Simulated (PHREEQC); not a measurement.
PHREEQC input (Pitzer model, pitzer.dat):

```
SOLUTION 1
  temp 25
  units mol/kgw
  pH 7 charge
  S(6) 0.0051
  Mg 0.0027
  K 0.0048
END
```

Output:

```
Initial solution 1.

-----------------------------Solution composition------------------------------

	Elements           Molality       Moles

	K                 4.800e-03   4.800e-03
	Mg                2.700e-03   2.700e-03
	S(6)              5.100e-03   5.100e-03

----------------------------Description of solution----------------------------

                                       pH  =   7.006      Charge balance
                                       pe  =   4.000
    Specific Conductance (µS/cm,  25°C)  = 1243
                        Density (g/cm³)  =   0.99772
                               Volume (L)  =   1.00303
                        Activity of water  =   1.000
                 Ionic strength (mol/kgw)  =   1.800e-02
                       Mass of water (kg)  =   1.000e+00
                 Total alkalinity (eq/kg)  =  -1.377e-18
                       Temperature (°C)  =  25.00
                  Electrical balance (eq)  =  -9.404e-15
 Percent error, 100*(Cat-|An|)/(Cat+|An|)  =  -0.00
                               Iterations  =   4
                         Gamma iterations  =   2
                      Osmotic coefficient  =   0.86445
                         Density of water  =   0.99704
                                  Total H  = 1.110124e+02
                                  Total O  = 5.552662e+01

----------------------------Distribution of species----------------------------

                                                    MacInnes  MacInnes
                                MacInnes       Log       Log       Log    mole V
   Species          Molality    Activity  Molality  Activity     Gamma  cm³/mol

   OH-             1.184e-07   1.026e-07    -6.927    -6.989    -0.062     -3.99
   H+              1.137e-07   9.860e-08    -6.944    -7.006    -0.062      0.00
   H2O             5.551e+01   9.998e-01     1.744    -0.000     0.000     18.07
K             4.800e-03
   K+              4.800e-03   4.187e-03    -2.319    -2.378    -0.059      9.10
Mg            2.700e-03
   Mg+2            2.700e-03   1.407e-03    -2.569    -2.852    -0.283    -21.52
   MgOH+           2.555e-08   2.214e-08    -7.593    -7.655    -0.062     (0)
S(6)          5.100e-03
   SO4-2           5.100e-03   2.816e-03    -2.292    -2.550    -0.258     14.90
   HSO4-           3.026e-08   2.645e-08    -7.519    -7.578    -0.059     40.37

------------------------------Saturation indices-------------------------------

  Phase               SI** log IAP   log K(298 K,   1 atm)

  Arcanite         -5.43     -7.31   -1.88  K2SO4
  Brucite          -5.95    -16.83  -10.88  Mg(OH)2
  Epsomite         -3.55     -5.40   -1.85  MgSO4:7H2O
  H2O(g)           -1.50     -0.00    1.50  H2O
  Hexahydrite      -3.83     -5.40   -1.57  MgSO4:6H2O
  Kieserite        -5.13     -5.40   -0.27  MgSO4:H2O
  Leonhardite      -4.52     -5.40   -0.89  MgSO4:4H2O
  Leonite          -8.73    -12.71   -3.98  K2Mg(SO4)2:4H2O
  Misenite        -68.11    -78.91  -10.81  K8H6(SO4)7
  Pentahydrite     -4.12     -5.40   -1.28  MgSO4:5H2O
  Schoenite        -8.38    -12.71   -4.33  K2Mg(SO4)2:6H2O

**For a gas, SI = log10(fugacity). Fugacity = pressure * phi / 1 atm.
  For ideal gases, phi = 1.
```

This is a speciation only: nothing precipitates in the calculation. Rows of some solids may be left out of the saturation table. The pe isn't typed and stays at its default of 4, so the indices of metals, sulfur and redox gases mean little.
